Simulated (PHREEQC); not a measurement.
Part of a PHREEQC output (ion-association model, wateq4f.dat) (species under 1e-09 mol/kgw left out):

```
Initial solution 1.

-----------------------------Solution composition------------------------------

	Elements           Molality       Moles

	Al                2.800e-02   2.800e-02
	Cl                2.740e-01   2.740e-01
	Ni                6.700e-04   6.700e-04
	S(6)              6.700e-04   6.700e-04
	Zn                9.500e-02   9.500e-02

----------------------------Description of solution----------------------------

                                       pH  =   3.485      Charge balance
                                       pe  =   4.000
                        Activity of water  =   0.994
                 Ionic strength (mol/kgw)  =   4.127e-01
                       Mass of water (kg)  =   1.000e+00
                 Total alkalinity (eq/kg)  =  -1.018e-15
                       Temperature (°C)  =  29.00
                  Electrical balance (eq)  =  -2.446e-16
 Percent error, 100*(Cat-|An|)/(Cat+|An|)  =  -0.00
                               Iterations  =  12
                                  Total H  = 1.110133e+02
                                  Total O  = 5.550932e+01

----------------------------Distribution of species----------------------------

                                               Log       Log       Log    mole V
   Species          Molality    Activity  Molality  Activity     Gamma  cm³/mol

   H+              4.248e-04   3.270e-04    -3.372    -3.485    -0.114      0.00
   H2O             5.551e+01   9.936e-01     1.744    -0.003     0.000     18.09
Al            2.800e-02
   Al+3            2.719e-02   2.579e-03    -1.566    -2.589    -1.023     (0)
   AlOH+2          4.164e-04   1.008e-04    -3.381    -3.997    -0.616     (0)
   AlSO4+          3.905e-04   2.646e-04    -3.408    -3.577    -0.169     (0)
   Al(OH)2+        4.810e-06   3.374e-06    -5.318    -5.472    -0.154     (0)
   Al(SO4)2-       3.877e-07   2.627e-07    -6.412    -6.581    -0.169     (0)
   AlHSO4+2        2.821e-08   7.965e-09    -7.550    -8.099    -0.549     (0)
   Al(OH)3         1.828e-09   2.011e-09    -8.738    -8.697     0.041     (0)
Cl            2.740e-01
   Cl-             2.523e-01   1.654e-01    -0.598    -0.782    -0.183     (0)
   ZnCl+           1.602e-02   1.061e-02    -1.795    -1.974    -0.179     (0)
   ZnCl2           1.698e-03   1.867e-03    -2.770    -2.729     0.041     (0)
   ZnCl3-          5.355e-04   3.548e-04    -3.271    -3.450    -0.179     (0)
   ZnCl4-2         1.329e-04   3.034e-05    -3.876    -4.518    -0.642     (0)
   NiCl+           8.790e-05   6.407e-05    -4.056    -4.193    -0.137     (0)
   NiCl2           3.498e-05   3.847e-05    -4.456    -4.415     0.041     (0)
   ZnOHCl          3.032e-07   3.334e-07    -6.518    -6.477     0.041     (0)
Ni            6.700e-04
   Ni+2            5.462e-04   1.542e-04    -3.263    -3.812    -0.549     (0)
   NiCl+           8.790e-05   6.407e-05    -4.056    -4.193    -0.137     (0)
   NiCl2           3.498e-05   3.847e-05    -4.456    -4.415     0.041     (0)
   NiSO4           8.721e-07   9.590e-07    -6.059    -6.018     0.041     (0)
S(6)          6.700e-04
   AlSO4+          3.905e-04   2.646e-04    -3.408    -3.577    -0.169     (0)
   SO4-2           1.402e-04   3.082e-05    -3.853    -4.511    -0.658     (0)
   ZnSO4           1.357e-04   1.492e-04    -3.867    -3.826     0.041     (0)
   HSO4-           1.580e-06   1.071e-06    -5.801    -5.970    -0.169     (0)
   NiSO4           8.721e-07   9.590e-07    -6.059    -6.018     0.041     (0)
   Al(SO4)2-       3.877e-07   2.627e-07    -6.412    -6.581    -0.169     (0)
   Zn(SO4)2-2      1.285e-07   3.627e-08    -6.891    -7.440    -0.549     (0)
   AlHSO4+2        2.821e-08   7.965e-09    -7.550    -8.099    -0.549     (0)
Zn            9.500e-02
   Zn+2            7.648e-02   2.004e-02    -1.116    -1.698    -0.582     (0)
   ZnCl+           1.602e-02   1.061e-02    -1.795    -1.974    -0.179     (0)
   ZnCl2           1.698e-03   1.867e-03    -2.770    -2.729     0.041     (0)
   ZnCl3-          5.355e-04   3.548e-04    -3.271    -3.450    -0.179     (0)
   ZnSO4           1.357e-04   1.492e-04    -3.867    -3.826     0.041     (0)
   ZnCl4-2         1.329e-04   3.034e-05    -3.876    -4.518    -0.642     (0)
   ZnOHCl          3.032e-07   3.334e-07    -6.518    -6.477     0.041     (0)
   Zn(SO4)2-2      1.285e-07   3.627e-08    -6.891    -7.440    -0.549     (0)
   ZnOH+           1.235e-07   9.005e-08    -6.908    -7.045    -0.137     (0)

------------------------------Saturation indices-------------------------------

  Phase               SI** log IAP   log K(302 K,   1 atm)

  Al(OH)3(a)       -2.68      7.86   10.54  Al(OH)3
  Basaluminite     -2.74     19.96   22.70  Al4(OH)10SO4
  Bianchite        -4.46     -6.23   -1.77  ZnSO4:6H2O
  Boehmite         -0.45      7.86    8.31  AlOOH
  Bunsenite        -9.06      3.16   12.22  NiO
  Diaspore          1.22      7.86    6.64  AlOOH
  Gibbsite         -0.03      7.86    7.89  Al(OH)3
  Goslarite        -4.30     -6.23   -1.93  ZnSO4:7H2O
  H2(g)           -14.97    -18.14   -3.17  H2
  H2O(g)           -1.41     -0.00    1.41  H2O
  Jurbanite        -0.39     -3.62   -3.23  AlOHSO4
  Morenosite       -6.01     -8.34   -2.33  NiSO4:7H2O
  Ni(OH)2          -7.94      3.15   11.10  Ni(OH)2
  Ni4(OH)6SO4     -30.86      1.14   32.00  Ni4(OH)6SO4
  O2(g)           -51.92    -54.84   -2.92  O2
  Retgersite       -6.31     -8.34   -2.03  NiSO4:6H2O
  Zincite(c)       -5.66      5.27   10.93  ZnO
  Zincosite        -9.03     -6.21    2.82  ZnSO4
  Zn(OH)2-a        -7.18      5.27   12.45  Zn(OH)2
  Zn(OH)2-b        -6.48      5.27   11.75  Zn(OH)2
  Zn(OH)2-c        -6.93      5.27   12.20  Zn(OH)2
  Zn(OH)2-e        -6.23      5.27   11.50  Zn(OH)2
  Zn(OH)2-g        -6.44      5.27   11.71  Zn(OH)2
  Zn2(OH)2SO4      -8.44     -0.94    7.50  Zn2(OH)2SO4
  Zn2(OH)3Cl       -8.93      6.27   15.20  Zn2(OH)3Cl
  Zn3O(SO4)2      -25.57     -7.15   18.42  ZnO:2ZnSO4
  Zn4(OH)6SO4     -18.81      9.59   28.40  Zn4(OH)6SO4
  Zn5(OH)8Cl2     -20.69     17.81   38.50  Zn5(OH)8Cl2
  ZnCl2           -10.12     -3.26    6.86  ZnCl2
  ZnMetal         -35.10     -9.70   25.40  Zn
  ZnO(a)           -6.04      5.27   11.31  ZnO
  ZnSO4:H2O        -5.54     -6.21   -0.67  ZnSO4:H2O

**For a gas, SI = log10(fugacity). Fugacity = pressure * phi / 1 atm.
  For ideal gases, phi = 1.
```

### Question
What share of the S does its main species hold, and what mean charge does dissolved S carry?

### Answer
AlSO4+ holds 58 % of the S; over all its species the charge per S is 0.16.

No solid was allowed to form. Rows of some solids may be left out of the saturation table. The pe isn't typed and stays at its default of 4, so the indices of metals, sulfur and redox gases mean little.
